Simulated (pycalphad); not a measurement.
CALPHAD calculation (pycalphad, COST 507 light-alloy database (1999)), 1 atm. The data set is of 1999 and partly superseded. Amounts are mole fractions of atoms.

Give the equilibrium state of Hf-5.2B (at.%) at 1400 K.


```
T = 1400.00 K, P = 101325 Pa, N = 1 mol of atoms
G = -95120 J/mol, H = 24306 J/mol, S = 85.30 J/(mol K)  (SER reference)
chemical potentials (J/mol): Hf -90412, B -180940
phase             fraction      x(Hf)       x(B)
HCP_A3              0.8999     0.9978     0.0022
BM                  0.1001     0.5000     0.5000
```

Give the equilibrium state of Hf-5.2B (at.%) at 2300 K.

bcc, fraction 0.515, with 0.54 B at.%; liquid, fraction 0.485, with 10.1 B at.%.

Database names, with the compositions (at.%) that they take in these runs: BM: Hf 50 B 50. HCP_A3 is hcp.
